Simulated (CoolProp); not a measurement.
The fluid at 492.37 K and 2.2 MPa flows at 7.2 m/s in a round tube of 2 mm bore and 15 µm roughness, fully developed (64/Re and Nu = 3.66 if laminar; Colebrook and Gnielinski if turbulent). The same conditions are run with several fluids, on thermodynamics alone (safety and materials aside).

The numbers come from the reference Helmholtz-energy equation of state of each fluid (isopentane: Lemmon 2006; R404A: Lemmon 2003; propylene: Lemmon 2013; propane: Lemmon 2009; oxygen: Schmidt 1985) in CoolProp. Blends and air are pseudo-pure fits.

Question: Rank isopentane, R404A, propylene, propane, oxygen by Reynolds number, highest first.

Answer: isopentane (54600), R404A (39200), propane (26800), propylene (23600), oxygen (8090)

```tsv
fluid	Darcy friction factor	pressure drop (Pa/m)	heat-transfer coefficient (W/(m² K))	mass flow (kg/h)
isopentane	0.0358	22600	4670	3.97
R404A	0.0362	26100	2360	4.52
propylene	0.0373	11600	2110	1.96
propane	0.0370	12200	2510	2.07
oxygen	0.0416	9240	669	1.39
```

Above 300 K oxygen's equation is extrapolated.

Transport values come from each fluid's own correlations; those of isopentane, propylene are estimates that may be off by 10 % or more.
